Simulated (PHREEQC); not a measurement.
PHREEQC input (Pitzer model, pitzer.dat):

```
SOLUTION 1
  temp 47
  units mol/kgw
  pH 7 charge
  K 2.4
  Cl 0.514
  Ca 0.062
  Na 0.39
END
```

Output (species under 1e-08 mol/kgw left out):

```
Initial solution 1.

-----------------------------Solution composition------------------------------

	Elements           Molality       Moles

	Ca                6.200e-02   6.200e-02
	Cl                5.140e-01   5.140e-01
	K                 2.400e+00   2.400e+00
	Na                3.900e-01   3.900e-01

----------------------------Description of solution----------------------------

                                       pH  =  13.784      Charge balance
                                       pe  =   4.000
    Specific Conductance (µS/cm,  47°C)  = 495459
                        Density (g/cm³)  =   1.10830
                               Volume (L)  =   1.05055
                        Activity of water  =   0.893
                 Ionic strength (mol/kgw)  =   2.976e+00
                       Mass of water (kg)  =   1.000e+00
                 Total alkalinity (eq/kg)  =   2.400e+00
                       Temperature (°C)  =  47.00
                  Electrical balance (eq)  =  -1.221e-10
 Percent error, 100*(Cat-|An|)/(Cat+|An|)  =  -0.00
                               Iterations  =  22
                         Gamma iterations  =   6
                      Osmotic coefficient  =   1.09425
                         Density of water  =   0.98936
                                  Total H  = 1.134124e+02
                                  Total O  = 5.790622e+01

----------------------------Distribution of species----------------------------

                                                    MacInnes  MacInnes
                                MacInnes       Log       Log       Log    mole V
   Species          Molality    Activity  Molality  Activity     Gamma  cm³/mol

   OH-             2.400e+00   2.481e+00     0.380     0.395     0.014      1.43
   H2O             5.551e+01   8.926e-01     1.744    -0.049     0.000     18.21
Ca            6.200e-02
   Ca+2            6.200e-02   1.964e-04    -1.208    -3.707    -2.499    -15.00
Cl            5.140e-01
   Cl-             5.140e-01   2.993e-01    -0.289    -0.524    -0.235     19.89
K             2.400e+00
   K+              2.400e+00   1.703e+00     0.380     0.231    -0.149     11.12
Na            3.900e-01
   Na+             3.900e-01   2.258e-01    -0.409    -0.646    -0.237      0.98

------------------------------Saturation indices-------------------------------

  Phase               SI** log IAP   log K(320 K,   1 atm)

  H2O(g)           -1.03     -0.05    0.98  H2O
  Halite           -2.78     -1.17    1.61  NaCl
  Portlandite       2.27     -2.92   -5.19  Ca(OH)2
  Sylvite          -1.39     -0.29    1.10  KCl

**For a gas, SI = log10(fugacity). Fugacity = pressure * phi / 1 atm.
  For ideal gases, phi = 1.
```

This is a speciation only: nothing precipitates in the calculation. Species that the database lacks are ignored. In brines, pH and single-ion activities rest on the MacInnes convention. At this temperature some constants are extrapolated from 25 °C, and those without enthalpy data are left unchanged. Rows of some solids may be left out of the saturation table. The pe isn't typed and stays at its default of 4, so the indices of metals, sulfur and redox gases mean little. Solids whose constants lack an enthalpy keep their 25 °C log K in the table.
